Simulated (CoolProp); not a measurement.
The fluid at 298.15 K and 0.562 MPa (stagnation) flows isentropically through a choked orifice. The same conditions are run with several fluids, on thermodynamics alone (safety and materials aside).

Values from CoolProp's reference Helmholtz-energy equation of state of each fluid (R1123: Akasaka 2020; CHF3 (R23): Penoncello 2003; ethane: Bücker 2006; CH2F2 (R32): Tillner-Roth 1997; oxygen: Schmidt 1985).

```json
[
 {"fluid": "R1123", "throat to inlet pressure ratio": "0.581", "mass flux (kg/(m² s))": "2110", "throat temperature (K)": "277.4"},
 {"fluid": "CHF3 (R23)", "throat to inlet pressure ratio": "0.565", "mass flux (kg/(m² s))": "1970", "throat temperature (K)": "269.9"},
 {"fluid": "ethane", "throat to inlet pressure ratio": "0.566", "mass flux (kg/(m² s))": "1290", "throat temperature (K)": "270.6"},
 {"fluid": "CH2F2 (R32)", "throat to inlet pressure ratio": "0.556", "mass flux (kg/(m² s))": "1750", "throat temperature (K)": "264.6"},
 {"fluid": "oxygen", "throat to inlet pressure ratio": "0.528", "mass flux (kg/(m² s))": "1390", "throat temperature (K)": "248.5"}
]
```
